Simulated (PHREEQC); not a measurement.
Predominance of Ca at 10 °C: total Ca 9e-06 mol/kgw, Cl 0.00032, in an inert sodium salt; pH is set by adding NaOH or an inert acid, and the ionic strength runs from 0.0020 to 0.32 mol/kgw over the map. No CO2 enters from the air. The second axis is log10 of total P in mol/kgw; Ca is present as Ca, under 0.21 atm of O2. Only these solids could form: Portlandite, Hydroxyapatite.  Each point names the form that holds most of the Ca.

The numbers come from PHREEQC with the ion-association model, wateq4f.dat.

```
log total P | pH from 1 to 9 in steps of 0.5
  -1.2 | A  A  A  A  A  A  A  A  A  A  A  A  B  B  B  B  D
  -1.7 | A  A  A  A  A  A  A  A  A  A  A  A  A  B  B  B  C
  -2.2 | A  A  A  A  A  A  A  A  A  A  A  A  A  A  A  A  C
  -2.7 | A  A  A  A  A  A  A  A  A  A  A  A  A  A  A  A  C
  -3.2 | A  A  A  A  A  A  A  A  A  A  A  A  A  A  A  A  C
  -3.7 | A  A  A  A  A  A  A  A  A  A  A  A  A  A  A  A  A
  -4.2 | A  A  A  A  A  A  A  A  A  A  A  A  A  A  A  A  A
  -4.7 | A  A  A  A  A  A  A  A  A  A  A  A  A  A  A  A  A
  -5.2 | A  A  A  A  A  A  A  A  A  A  A  A  A  A  A  A  A
  -5.7 | A  A  A  A  A  A  A  A  A  A  A  A  A  A  A  A  A
  -6.2 | A  A  A  A  A  A  A  A  A  A  A  A  A  A  A  A  A
  -6.7 | A  A  A  A  A  A  A  A  A  A  A  A  A  A  A  A  A
  -7.2 | A  A  A  A  A  A  A  A  A  A  A  A  A  A  A  A  A
```

Key: A = Ca+2, B = CaHPO4 (aq), C = Hydroxyapatite (solid), D = CaPO4-.

Phases and species missing from the database can't appear, and slow reactions may keep a real system off this map. H3PO4, which wateq4f.dat lacks, is added to it with the constant of phreeqc.dat. Constants without temperature data keep their 25 °C values here.
